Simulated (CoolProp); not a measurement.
The fluid at 351.87 K and 6.47 MPa is throttled through a valve to 4.35 MPa with no heat exchange. The same conditions are run with several fluids, on thermodynamics alone (safety and materials aside).

Values from CoolProp's reference Helmholtz-energy equation of state of each fluid (R407C: Lemmon 2003; n-undecane: Aleksandrov 2011; decamethyltetrasiloxane (MD2M): Thol 2017; diethyl ether: Thol 2014; propylene glycol: Eisenbach 2021). Blends and air are pseudo-pure fits.

| fluid | temperature change (K) | final density (kg/m³) |
|---|---|---|
| R407C | -3.2 | 850 |
| n-undecane | +0.8 | 699 |
| decamethyltetrasiloxane (MD2M) | +0.8 | 802 |
| diethyl ether | +0.4 | 649 |
| propylene glycol | +0.5 | 993 |
